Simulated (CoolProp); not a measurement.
The fluid at 293.15 K and 0.0189 MPa is throttled through a valve to 0.0071 MPa with no heat exchange. The same conditions are run with several fluids, on thermodynamics alone (safety and materials aside).

The numbers come from the reference Helmholtz-energy equation of state of each fluid (n-pentane: Thol 2019; R22: Kamei 1995; R236FA: Pan 2012; CF3OCH3 (HFE-143m): Akasaka 2012; CH2F2 (R32): Tillner-Roth 1997) in CoolProp.

| fluid | temperature change (K) | final density (kg/m³) |
|---|---|---|
| n-pentane | (withheld) | (withheld) |
| R22 | -0.3 | (withheld) |
| R236FA | -0.3 | 0.444 |
| CF3OCH3 (HFE-143m) | -0.3 | 0.292 |
| CH2F2 (R32) | -0.3 | 0.152 |

Problem. What belongs in the gaps?

Solution. 
- n-pentane, temperature change (K): -0.4
- n-pentane, final density (kg/m³): 0.211
- R22, final density (kg/m³): 0.252
